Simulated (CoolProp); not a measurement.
The fluid at 298.15 K and 0.0662 MPa flows at 6.8 m/s in a round tube of 10 mm bore and 45 µm roughness, fully developed (64/Re and Nu = 3.66 if laminar; Colebrook and Gnielinski if turbulent). The same conditions are run with several fluids, on thermodynamics alone (safety and materials aside).

The numbers come from the reference Helmholtz-energy equation of state of each fluid (isobutane: Bücker 2006; R1234ze(E): Thol 2016; R125: Lemmon 2005; R407C: Lemmon 2003) in CoolProp. Blends and air are pseudo-pure fits.

```tsv
fluid	Reynolds number	Darcy friction factor	pressure drop (Pa/m)	heat-transfer coefficient (W/(m² K))	mass flow (kg/h)
isobutane	14300	0.0351	128	86.7	3.04
R1234ze(E)	17000	0.0344	246	85.5	5.95
R125	17000	0.0344	257	83.6	6.22
R407C	12900	0.0356	192	62.5	4.47
```

Transport values come from each fluid's own correlations; those of R1234ze(E) are estimates that may be off by 10 % or more.
